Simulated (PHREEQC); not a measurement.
Part of a PHREEQC output (ion-association model, phreeqc.dat) (species under 1e-09 mol/kgw left out):

```
Initial solution 1.

-----------------------------Solution composition------------------------------

	Elements           Molality       Moles

	C(4)              2.200e-03   2.200e-03
	Cl                5.400e-03   5.400e-03
	K                 5.400e-03   5.400e-03
	Na                5.600e-03   5.600e-03
	P                 1.700e-03   1.700e-03

----------------------------Description of solution----------------------------

                                       pH  =   8.617      Charge balance
                                       pe  =   4.000
    Specific Conductance (µS/cm,  20°C)  = 1107
                        Density (g/cm³)  =   0.99883
                               Volume (L)  =   1.00200
                        Activity of water  =   1.000
                 Ionic strength (mol/kgw)  =   1.265e-02
                       Mass of water (kg)  =   1.000e+00
                 Total alkalinity (eq/kg)  =   3.900e-03
                       Total CO2 (mol/kg)  =   2.200e-03
                       Temperature (°C)  =  20.00
                  Electrical balance (eq)  =  -3.561e-18
 Percent error, 100*(Cat-|An|)/(Cat+|An|)  =  -0.00
                               Iterations  =   9
                                  Total H  = 1.110163e+02
                                  Total O  = 5.551961e+01

----------------------------Distribution of species----------------------------

                                               Log       Log       Log    mole V
   Species          Molality    Activity  Molality  Activity     Gamma  cm³/mol

   OH-             3.181e-06   2.832e-06    -5.497    -5.548    -0.050     -4.24
   H+              2.666e-09   2.416e-09    -8.574    -8.617    -0.043      0.00
   H2O             5.551e+01   9.997e-01     1.744    -0.000     0.000     18.05
C(4)          2.200e-03
   HCO3-           2.129e-03   1.909e-03    -2.672    -2.719    -0.047     24.38
   CO3-2           5.151e-05   3.327e-05    -4.288    -4.478    -0.190     -5.44
   CO2             1.108e-05   1.111e-05    -4.955    -4.954     0.001     34.19
   NaHCO3          5.499e-06   5.515e-06    -5.260    -5.258     0.001      1.80
   NaCO3-          2.680e-06   2.393e-06    -5.572    -5.621    -0.049     -1.41
Cl            5.400e-03
   Cl-             5.400e-03   4.813e-03    -2.268    -2.318    -0.050     17.98
K             5.400e-03
   K+              5.389e-03   4.801e-03    -2.268    -2.319    -0.050      8.90
   KHPO4-          1.094e-05   9.805e-06    -4.961    -5.009    -0.047     38.57
Na            5.600e-03
   Na+             5.580e-03   4.992e-03    -2.253    -2.302    -0.048     -1.64
   NaHPO4-         1.137e-05   1.020e-05    -4.944    -4.992    -0.047     34.45
   NaHCO3          5.499e-06   5.515e-06    -5.260    -5.258     0.001      1.80
   NaCO3-          2.680e-06   2.393e-06    -5.572    -5.621    -0.049     -1.41
P             1.700e-03
   HPO4-2          1.630e-03   1.047e-03    -2.788    -2.980    -0.192      7.15
   H2PO4-          4.678e-05   4.194e-05    -4.330    -4.377    -0.047     33.40
   NaHPO4-         1.137e-05   1.020e-05    -4.944    -4.992    -0.047     34.45
   KHPO4-          1.094e-05   9.805e-06    -4.961    -5.009    -0.047     38.57
   PO4-3           4.933e-07   1.766e-07    -6.307    -6.753    -0.446    -22.17

------------------------------Saturation indices-------------------------------

  Phase               SI** log IAP   log K(293 K,   1 atm)

  CO2(g)           -3.55     -4.95   -1.41  CO2
  H2(g)           -25.27    -28.36   -3.09  H2
  H2O(g)           -1.63     -0.00    1.63  H2O
  Halite           -6.19     -4.62    1.57  NaCl
  O2(g)           -34.44    -37.30   -2.85  O2
  Sylvite          -5.51     -4.64    0.87  KCl

**For a gas, SI = log10(fugacity). Fugacity = pressure * phi / 1 atm.
  For ideal gases, phi = 1.
```

Task: What share of the P does its main species hold, and what mean charge does dissolved P carry?

Result: HPO4-2 holds 96 % of the P; over all its species the charge per P is -1.96.

Precipitation was switched off in this run. Rows of some solids may be left out of the saturation table. The pe isn't typed and stays at its default of 4, so the indices of metals, sulfur and redox gases mean little.
